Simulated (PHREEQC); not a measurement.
PHREEQC input (ion-association model, wateq4f.dat):

```
SOLUTION 1
  temp 85
  units mol/kgw
  pH 7 charge
  Cs 0.079
  Al 9e-05
  Na 9e-05
END
```

Output (species under 1e-10 mol/kgw left out):

```
Initial solution 1.

-----------------------------Solution composition------------------------------

	Elements           Molality       Moles

	Al                9.000e-05   9.000e-05
	Cs                7.900e-02   7.900e-02
	Na                9.000e-05   9.000e-05

----------------------------Description of solution----------------------------

                                       pH  =  11.296      Charge balance
                                       pe  =   4.000
                        Activity of water  =   0.997
                 Ionic strength (mol/kgw)  =   7.909e-02
                       Mass of water (kg)  =   1.000e+00
                 Total alkalinity (eq/kg)  =   7.936e-02
                       Temperature (°C)  =  85.00
                  Electrical balance (eq)  =  -6.418e-11
 Percent error, 100*(Cat-|An|)/(Cat+|An|)  =  -0.00
                               Iterations  =  11
                                  Total H  = 1.110918e+02
                                  Total O  = 5.558558e+01

----------------------------Distribution of species----------------------------

                                               Log       Log       Log    mole V
   Species          Molality    Activity  Molality  Activity     Gamma  cm³/mol

   OH-             7.900e-02   5.967e-02    -1.102    -1.224    -0.122     (0)
   H2O             5.551e+01   9.973e-01     1.744    -0.001     0.000     18.60
Al            9.000e-05
   Al(OH)4-        9.000e-05   6.926e-05    -4.046    -4.159    -0.114     (0)
Cs            7.900e-02
   Cs+             7.900e-02   6.088e-02    -1.102    -1.216    -0.113     (0)
Na            9.000e-05
   Na+             9.000e-05   6.958e-05    -4.046    -4.157    -0.112     (0)
O(0)          8.834e-09
   O2              4.417e-09   4.498e-09    -8.355    -8.347     0.008     (0)

------------------------------Saturation indices-------------------------------

  Phase               SI** log IAP   log K(358 K,   1 atm)

  Al(OH)3(a)       -5.43      2.12    7.55  Al(OH)3
  Boehmite         -3.00      2.12    5.12  AlOOH
  Diaspore         -1.73      2.12    3.85  AlOOH
  Gibbsite         -3.19      2.12    5.31  Al(OH)3
  H2(g)           -30.59    -33.96   -3.37  H2
  H2O(g)           -0.22     -0.00    0.22  H2O
  O2(g)            -5.24     -8.35   -3.11  O2

**For a gas, SI = log10(fugacity). Fugacity = pressure * phi / 1 atm.
  For ideal gases, phi = 1.
```

Precipitation was switched off in this run. Away from 25 °C the constants follow the database's enthalpies or fits; those with neither stay at their 25 °C values. Rows of some solids may be left out of the saturation table. The pe isn't typed and stays at its default of 4, so the indices of metals, sulfur and redox gases mean little. Solids whose constants lack an enthalpy keep their 25 °C log K in the table.
